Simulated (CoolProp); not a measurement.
The fluid at 316.2 K and 0.0429 MPa is compressed adiabatically to 0.211 MPa with isentropic efficiency 0.6. The same conditions are run with several fluids, on thermodynamics alone (safety and materials aside).

Values from CoolProp's reference Helmholtz-energy equation of state of each fluid (isohexane: Lemmon 2006; nitrogen: Span 2000; CF3OCH3 (HFE-143m): Akasaka 2012; R410A: Lemmon 2003; R1233zd(E): Akasaka 2022). Blends and air are pseudo-pure fits.

Rank isohexane, nitrogen, CF3OCH3 (HFE-143m), R410A, R1233zd(E) by work (kJ/kg), highest first.

nitrogen (315), R410A (106), isohexane (80.0), CF3OCH3 (HFE-143m) (73.7), R1233zd(E) (55.6)

```csv
fluid,final temperature (K),final density (kg/m³)
isohexane,363.1,6.52
nitrogen,615.4,1.15
CF3OCH3 (HFE-143m),390.6,6.63
R410A,432.3,4.29
R1233zd(E),383.2,8.95
```
